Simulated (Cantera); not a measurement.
A Cantera script and its output.

```python
import numpy as np
import cantera as ct

gas = ct.Solution("gri30.yaml")
gas.TPX = 800, 23000, {'C2H6': 1, 'O2': 1.94, 'N2': 21.4}
inlet = ct.Reservoir(gas, clone=True)
gas.equilibrate("HP")  # start burning
reactor = ct.IdealGasConstPressureReactor(gas, energy="on", clone=False)
exhaust = ct.Reservoir(gas, clone=True)
tau = [0.025, 0.013, 0.0064, 0.0033, 0.0017, 0.00084, 0.00043, 0.00022, 0.00011, 5.7e-05][0]
for a, b in ((inlet, reactor), (reactor, exhaust)):
    ct.MassFlowController(a, b, mdot=lambda t: reactor.mass / tau)
net = ct.ReactorNet([reactor])
show = ['C2H6', 'O2', 'H', 'H2O2', 'CH2', 'HCN']

rows = []
print(f"{'tau/s':>10s}{'T/K':>9s}" + "".join(f"{s:>11s}" for s in show))
for tau in [0.025, 0.013, 0.0064, 0.0033, 0.0017, 0.00084, 0.00043, 0.00022, 0.00011, 5.7e-05]:
    net.initial_time = 0.0
    net.advance(30 * tau)
    before = gas.X
    net.advance(40 * tau)
    drift = np.max(np.abs(gas.X - before) / (gas.X + 1e-9))
    rows.append([gas.T, *gas[show].X, drift])
    print(f"{tau:10.3e}{gas.T:9.1f}" + "".join(f"{x:11.3e}" for x in gas[show].X))
```

Output:

```
     tau/s      T/K       C2H6         O2          H       H2O2        CH2        HCN
 2.500e-02   1385.4  7.107e-04  9.209e-03  1.838e-04  7.258e-08  1.742e-06  1.693e-06
 1.300e-02    800.0  4.108e-02  7.970e-02  5.265e-17  3.551e-18  3.146e-26  1.608e-21
 6.400e-03    800.0  4.108e-02  7.970e-02  3.855e-17  1.780e-19  1.682e-26 -4.162e-27
 3.300e-03    800.0  4.108e-02  7.970e-02  2.594e-17  1.114e-20  7.502e-27  4.584e-31
 1.700e-03    800.0  4.108e-02  7.970e-02  1.602e-17  4.602e-22  2.770e-27  1.084e-35
 8.400e-04    800.0  4.108e-02  7.970e-02  9.074e-18  1.763e-23  8.287e-28  6.108e-38
 4.300e-04    800.0  4.108e-02  7.970e-02  5.218e-18  7.570e-25  2.412e-28  1.680e-38
 2.200e-04    800.0  4.108e-02  7.970e-02  3.087e-18  1.913e-26  6.640e-29  4.538e-39
 1.100e-04    800.0  4.108e-02  7.970e-02  1.922e-18  3.911e-28  1.698e-29  1.151e-39
 5.700e-05    800.0  4.108e-02  7.970e-02  1.324e-18  2.686e-29  5.047e-30  3.121e-40
```

Model: GRI-Mech 3.0 (53 species, 325 reactions), integrated in Cantera.
